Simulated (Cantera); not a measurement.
Cantera run:

```python
import numpy as np
import cantera as ct

gas_names = """
    VO2 N2O NO N2 H2 OH
""".split()
cond_names = """
    VO(s) VO(L) V2O4(I) V2O4(II) V2O4(L) VN(s)
""".split()


# ... load() reads the species with a 1 bar reference pressure and builds the phases ...
species = {s.name: s for s in load("nasa_gas.yaml", gas_names) + load("nasa_condensed.yaml", cond_names)}
# Each term lists the table entries of one substance; the one whose range holds T is used.
reactions = {
    'VO2(g) + N2O(g) = VO + 2 NO(g)':
        [(-1, ['VO2']), (-1, ['N2O']), (1, ['VO(s)', 'VO(L)']), (2, ['NO'])],
    'V2O4 + N2(g) + 2 H2(g) = 4 OH(g) + 2 VN':
        [(-1, ['V2O4(I)', 'V2O4(II)', 'V2O4(L)']), (-1, ['N2']), (-2, ['H2']), (4, ['OH']), (2, ['VN(s)'])],
}


def pick(names, T):
    return next(species[n] for n in names if species[n].thermo.min_temp <= T <= species[n].thermo.max_temp)


results = []
for label, terms in reactions.items():
    print(label)
    print("     T/K   dH/kJ  dS/(J/K)   dG/kJ   log10 K")
    for T in [300, 948, 998, 1048, 1098, 1148, 1198, 1248, 1298, 1348, 1398, 1448]:
        used = [(nu, pick(names, T)) for nu, names in terms]
        dH = sum(nu * s.thermo.h(T) for nu, s in used) / 1e6
        dS = sum(nu * s.thermo.s(T) for nu, s in used) / 1e3
        dG = dH - T * dS / 1e3
        logK = -dG * 1e6 / (ct.gas_constant * T * np.log(10))
        results.append((label, T, dH, dS, dG, logK, [s.name for _, s in used]))
        print(f"{T:8g} {dH:8.1f} {dS:8.1f} {dG:8.1f} {logK:8.2f}")
```

Result:

```
VO2(g) + N2O(g) = VO + 2 NO(g)
     T/K   dH/kJ  dS/(J/K)   dG/kJ   log10 K
     300    -98.2    -24.6    -90.8    15.81
     948    -87.3     -4.6    -82.9     4.57
     998    -86.4     -3.7    -82.7     4.33
    1048    -85.5     -2.8    -82.6     4.12
    1098    -84.6     -1.9    -82.4     3.92
    1148    -83.6     -1.1    -82.4     3.75
    1198    -82.7     -0.3    -82.3     3.59
    1248    -81.6      0.6    -82.3     3.45
    1298    -80.6      1.4    -82.4     3.32
    1348    -79.5      2.2    -82.5     3.20
    1398    -78.4      3.0    -82.6     3.09
    1448    -77.3      3.8    -82.8     2.99
V2O4 + N2(g) + 2 H2(g) = 4 OH(g) + 2 VN
     T/K   dH/kJ  dS/(J/K)   dG/kJ   log10 K
     300   1150.3    253.0   1074.4  -187.06
     948   1127.5    203.5    934.6   -51.49
     998   1126.3    202.3    924.4   -48.38
    1048   1125.1    201.1    914.3   -45.57
    1098   1124.0    200.0    904.3   -43.02
    1148   1122.8    199.0    894.3   -40.69
    1198   1121.7    198.1    884.4   -38.56
    1248   1120.6    197.1    874.5   -36.60
    1298   1119.5    196.3    864.7   -34.80
    1348   1118.4    195.5    854.9   -33.13
    1398   1117.3    194.7    845.1   -31.58
    1448   1116.3    193.9    835.4   -30.14
```

Cantera with NASA thermochemical tables; ideal gases at 1 bar, condensed phases pure. VN, VO: taken at fixed stoichiometry. Condensed species are held in their standard states even where they would react or evaporate.
